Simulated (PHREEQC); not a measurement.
Brine

Make-up at 25 °C: 0.41 mol MgSO4 and 0.006 mol Na2B4O7 per kg of water. Closed to the air; pH follows from the charge balance.

Model: Pitzer model, pitzer.dat, run in PHREEQC.

Each row changes one thing in this solution. Precipitation was switched off in this run.

| case | pH | ionic strength (mol/kgw) | B(OH)3 (mol/kgw) | B(OH)4- (mol/kgw) | B3O3(OH)4- (mol/kgw) | B4O5(OH)4-2 (mol/kgw) | SI of Boric_acid,s (B(OH)3) | SI of NaBO2:4H2O (NaBO2:4H2O) |
|---|---|---|---|---|---|---|---|---|
| as made | 8.46 | 1.64 | 0.0120 | 0.00641 | 4.57e-5 | 5.46e-6 | -1.89 | -5.15 |
| MgSO4 replaced by Na2SO4 at the same molality | ? | 1.24 | 0.0118 | 0.0118 | 9.98e-5 | 1.68e-5 | ? | -2.99 |
| Na2B4O7 from 0.006 to 0.03 mol/kgw | 8.51 | 1.66 | 0.0491 | 0.0292 | 0.00358 | 0.00193 | ? | -3.80 |
| MgSO4 left out | 9.19 | 0.0120 | 0.0118 | 0.0119 | 8.75e-5 | 5.73e-6 | -1.90 | -4.28 |

Question: Fill in the missing entries.

Answer: 
- MgSO4 replaced by Na2SO4 at the same molality, pH: 8.95
- MgSO4 replaced by Na2SO4 at the same molality, SI of Boric_acid,s (B(OH)3): -1.96
- Na2B4O7 from 0.006 to 0.03 mol/kgw, SI of Boric_acid,s (B(OH)3): -1.28

Species that the database lacks are ignored. In brines, pH and single-ion activities rest on the MacInnes convention.
